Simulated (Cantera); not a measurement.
Feed: 1 mol Cu2O, 5.6 mol CO, 0.21 mol N2, at 2025 °C and 260 Pa.

Equilibrium computed with Cantera from the NASA thermochemical tables; the gas is ideal and each condensed phase is pure. Candidate condensed phases: C, Cu, CuO, Cu2O; 27 gas species. Rates play no part.

Base state: CO 0.594, Cu 0.254, CO2 0.119, N2 0.0266, O 0.00433, O2 0.00202, NO 0.000281, CuO 4.84e-5 (mole fractions); condensed: gas only.

**Question.** What changes in the equilibrium state with this change: 0.29 mol CH4 added?

**Answer.** 
| species | before | after |
|---|---|---|
| CO | 0.594 | 0.607 |
| Cu | 0.254 | 0.226 |
| CO2 | 0.119 | 0.0577 |
| H | 0 | 0.0331 |
| H2 | 0 | 0.0310 |
| H2O | 0 | 0.0165 |
| N2 | 0.0266 | 0.0236 |
| OH | 0 | 0.00283 |
| O2 | 0.00202 | 0.000458 |
Further candidate phases: C6H6, C7H8, C8H18, Cu(OH)2, H2O.

**Question.** What changes in the equilibrium state with this change: Cu2O replaced by Fe2O3?

**Answer.** 
```csv
species,before,after
CO,0.594,0.412
CO2,0.119,0.278
Fe,0,0.216
Cu,0.254,0
FeO,0,0.0302
O2,0.00202,0.0230
O,0.00433,0.0146
N2,0.0266,0.0254
CuO,4.84e-5,0
Cu2,3.49e-5,0
NO,0.000281,0.000929
```
Further candidate phases: Fe, Fe(CO)5, FeO, Fe2O3, Fe3O4.
